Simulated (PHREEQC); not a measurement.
Part of a PHREEQC output (ion-association model, phreeqc.dat) (species under 1e-09 mol/kgw left out):

```
Initial solution 1.

-----------------------------Solution composition------------------------------

	Elements           Molality       Moles

	Cl                9.500e-03   9.500e-03
	F                 1.400e-01   1.400e-01
	K                 1.295e-01   1.295e-01
	P                 6.000e-02   6.000e-02

----------------------------Description of solution----------------------------

                                       pH  =   2.992      Charge balance
                                       pe  =   4.000
    Specific Conductance (µS/cm,  25°C)  = 12592
                        Density (g/cm³)  =   1.00649
                               Volume (L)  =   1.00742
                        Activity of water  =   0.994
                 Ionic strength (mol/kgw)  =   1.308e-01
                       Mass of water (kg)  =   1.000e+00
                 Total alkalinity (eq/kg)  =  -8.000e-02
                       Temperature (°C)  =  25.00
                  Electrical balance (eq)  =  -3.226e-13
 Percent error, 100*(Cat-|An|)/(Cat+|An|)  =  -0.00
                               Iterations  =   9
                                  Total H  = 1.112124e+02
                                  Total O  = 5.574622e+01

----------------------------Distribution of species----------------------------

                                               Log       Log       Log    mole V
   Species          Molality    Activity  Molality  Activity     Gamma  cm³/mol

   H+              1.251e-03   1.019e-03    -2.903    -2.992    -0.089      0.00
   H2O             5.551e+01   9.944e-01     1.744    -0.002     0.000     18.07
Cl            9.500e-03
   Cl-             9.500e-03   7.097e-03    -2.022    -2.149    -0.127     18.38
F             1.400e-01
   HF              6.012e-02   6.196e-02    -1.221    -1.208     0.013     12.50
   F-              5.473e-02   4.055e-02    -1.262    -1.392    -0.130     -1.00
   HF2-            1.257e-02   9.639e-03    -1.901    -2.016    -0.115     22.37
K             1.295e-01
   K+              1.295e-01   9.637e-02    -0.888    -1.016    -0.128      9.28
   KHPO4-          6.175e-07   4.768e-07    -6.209    -6.322    -0.112     38.57
P             6.000e-02
   H2PO4-          5.393e-02   4.164e-02    -1.268    -1.381    -0.112     33.67
   H3PO4           6.061e-03   6.246e-03    -2.217    -2.204     0.013     47.41
   HPO4-2          7.365e-06   2.537e-06    -5.133    -5.596    -0.463      7.96
   KHPO4-          6.175e-07   4.768e-07    -6.209    -6.322    -0.112     38.57

------------------------------Saturation indices-------------------------------

  Phase               SI** log IAP   log K(298 K,   1 atm)

  H2(g)           -14.03    -17.13   -3.10  H2
  H2O(g)           -1.51     -0.00    1.50  H2O
  O2(g)           -55.23    -58.12   -2.89  O2
  Sylvite          -4.06     -3.16    0.90  KCl

**For a gas, SI = log10(fugacity). Fugacity = pressure * phi / 1 atm.
  For ideal gases, phi = 1.
```

Q: What share of the F does its main species hold, and what mean charge does dissolved F carry?

A: HF holds 43 % of the F; over all its species the charge per F is -0.48.

This is a speciation only: nothing precipitates in the calculation. Rows of some solids may be left out of the saturation table. The pe isn't typed and stays at its default of 4, so the indices of metals, sulfur and redox gases mean little. The printed conductance leaves out ions that have no diffusion coefficient in the database.
